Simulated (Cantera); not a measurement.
A perfectly stirred reactor is fed with C2H6 : O2 : N2 = 1 : 5.74 : 18.9 (molar parts), equivalence ratio 0.61, at 500000 Pa; it is adiabatic with a 625 K inlet, and is followed from long to short residence time, starting on the burning branch (τ in s: 0.13, 0.057, 0.025, 0.011, 0.0048, 0.0021, 0.00093, 0.00041, 0.00018, 7.9e-05, 3.5e-05, 1.5e-05, 6.7e-06).

Computed with Cantera and GRI-Mech 3.0 (53 species, 325 reactions).

**Question.** What does this change do: inlet temperature 625 to 675 K?

**Answer.** 
```csv
quantity,before,after
"blow-out, bracketed by the residence times tried","burning at 35.0 µs, out at 15.0 µs","burning at 35.0 µs, out at 15.0 µs"
x(C2H6) at τ = 0.130 s,1.01e-7,8.05e-8
x(O2) at τ = 0.130 s,0.0848,0.0844
x(NO) at τ = 0.130 s,0.00108,0.00168
x(O) at τ = 0.130 s,0.000166,0.000212
x(HO2) at τ = 0.130 s,3.19e-6,3.61e-6
x(C2H6) at τ = 0.930 ms,7.67e-6,6.68e-6
x(O2) at τ = 0.930 ms,0.0860,0.0859
x(NO) at τ = 0.930 ms,5.79e-5,7.77e-5
x(O) at τ = 0.930 ms,0.000804,0.000865
x(HO2) at τ = 0.930 ms,9.67e-6,9.05e-6
```

**Question.** What does this change do: pressure from 500000 Pa to 101000 Pa?

**Answer.** 
| quantity | before | after |
|---|---|---|
| blow-out, bracketed by the residence times tried | burning at 35.0 µs, out at 15.0 µs | burning at 79.0 µs, out at 35.0 µs |
| x(C2H6) at τ = 0.130 s | 1.01e-7 | 2.76e-7 |
| x(O2) at τ = 0.130 s | 0.0848 | 0.0849 |
| x(NO) at τ = 0.130 s | 0.00108 | 0.000603 |
| x(O) at τ = 0.130 s | 0.000166 | 0.000452 |
| x(HO2) at τ = 0.130 s | 3.19e-6 | 2.13e-6 |
| x(C2H6) at τ = 0.930 ms | 7.67e-6 | 1.50e-5 |
| x(O2) at τ = 0.930 ms | 0.0860 | 0.0874 |
| x(NO) at τ = 0.930 ms | 5.79e-5 | 3.28e-5 |
| x(O) at τ = 0.930 ms | 0.000804 | 0.00405 |
| x(HO2) at τ = 0.930 ms | 9.67e-6 | 1.08e-5 |

**Question.** What does this change do: 0.17 parts H2 added?

**Answer.** 
```
quantity                                                                      before                               after
------------------------------------------------  ----------------------------------  ----------------------------------
blow-out, bracketed by the residence times tried  burning at 35.0 µs, out at 15.0 µs  burning at 35.0 µs, out at 15.0 µs
x(C2H6) at τ = 0.130 s                                                       1.01e-7                             8.29e-8
x(O2) at τ = 0.130 s                                                          0.0848                              0.0810
x(NO) at τ = 0.130 s                                                         0.00108                             0.00152
x(O) at τ = 0.130 s                                                         0.000166                            0.000198
x(HO2) at τ = 0.130 s                                                        3.19e-6                             3.51e-6
x(C2H6) at τ = 0.930 ms                                                      7.67e-6                             6.77e-6
x(O2) at τ = 0.930 ms                                                         0.0860                              0.0824
x(NO) at τ = 0.930 ms                                                        5.79e-5                             7.29e-5
x(O) at τ = 0.930 ms                                                        0.000804                            0.000840
x(HO2) at τ = 0.930 ms                                                       9.67e-6                             9.26e-6
```
